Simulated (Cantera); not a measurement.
A Cantera script and its output.

```python
import numpy as np
import cantera as ct

gas = ct.Solution("gri30.yaml")
gas.TPX = 1123, 100000, {'CH4': 0.51, 'O2': 0.87, 'N2': 8.61}
reactor = ct.IdealGasReactor(gas, energy="on", clone=False)
net = ct.ReactorNet([reactor])
net.rtol, net.atol = 1e-08, 1e-16
show = ['CH4', 'O2', 'H2O2', 'C2H', 'CH2O', 'CH2', 'CO2']
times = np.geomspace(7e-06, 0.6, 10)

steps = ct.SolutionArray(gas, extra=["t"])
rows = []
print(f"{'t/s':>10s}{'T/K':>9s}{'P/Pa':>11s}" + "".join(f"{s:>11s}" for s in show))
for t in times:
    while net.time < t:
        t_next = net.step()
        steps.append(gas.state, t=t_next)
    rows.append([np.interp(t, steps.t, y) for y in (steps.T, steps.P, *steps(*show).X.T)])
    print(f"{t:10.3e}{rows[-1][0]:9.1f}{rows[-1][1]:11.4g}" + "".join(f"{x:11.3e}" for x in rows[-1][2:]))
rate = np.gradient(steps.T, steps.t)
print("integrator steps:", len(steps.t))
if steps.T.max() > steps.T[0] + 200:
    print(f"time of steepest temperature rise: {steps.t[rate.argmax()]:.4e} s")
gas.TPX = 1123, 100000, {'CH4': 0.51, 'O2': 0.87, 'N2': 8.61}
gas.equilibrate("UV")
print(f"equilibrium (UV): T = {gas.T:.1f} K  " + "  ".join(f"{s} {gas[s].X[0]:.3e}" for s in show))
```

Output:

```
       t/s      T/K       P/Pa        CH4         O2       H2O2        C2H       CH2O        CH2        CO2
 7.000e-06   1123.0      1e+05  5.105e-02  8.709e-02  1.642e-13  2.057e-42  2.926e-13  2.850e-21  1.851e-20
 2.473e-05   1123.0      1e+05  5.105e-02  8.709e-02  2.019e-12  1.605e-39  3.706e-12  2.585e-20  6.407e-19
 8.736e-05   1123.0      1e+05  5.105e-02  8.709e-02  2.455e-11  1.177e-36  4.716e-11  2.822e-19  2.343e-17
 3.086e-04   1123.0      1e+05  5.105e-02  8.709e-02  2.746e-10  8.059e-34  6.054e-10  3.793e-18  1.042e-15
 1.090e-03   1123.0      1e+05  5.105e-02  8.709e-02  2.430e-09  7.893e-31  8.527e-09  6.964e-17  6.187e-14
 3.852e-03   1123.0      1e+05  5.105e-02  8.709e-02  1.157e-08  1.790e-27  1.602e-07  2.222e-15  6.093e-12
 1.361e-02   1123.0      1e+05  5.105e-02  8.708e-02  1.439e-08  5.309e-24  3.070e-06  3.451e-14  5.125e-10
 4.807e-02   1123.2      1e+05  5.101e-02  8.706e-02  2.716e-08  6.921e-22  2.061e-05  6.880e-14  5.670e-09
 1.698e-01   1125.1  1.002e+05  5.075e-02  8.688e-02  1.256e-07  2.241e-19  1.274e-04  3.877e-13  1.266e-07
 6.000e-01   2236.4  2.023e+05  1.099e-14  7.356e-05  4.090e-09  2.953e-21  1.670e-10  7.209e-16  3.074e-02
integrator steps: 2533
time of steepest temperature rise: 4.0142e-01 s
equilibrium (UV): T = 2236.2 K  CH4 1.271e-14  O2 7.335e-05  H2O2 4.082e-09  C2H 3.243e-21  CH2O 1.672e-10  CH2 7.963e-16  CO2 3.073e-02
```

Cantera simulation using GRI-Mech 3.0 (53 species, 325 reactions); the numbers are that mechanism's predictions, not measurements.
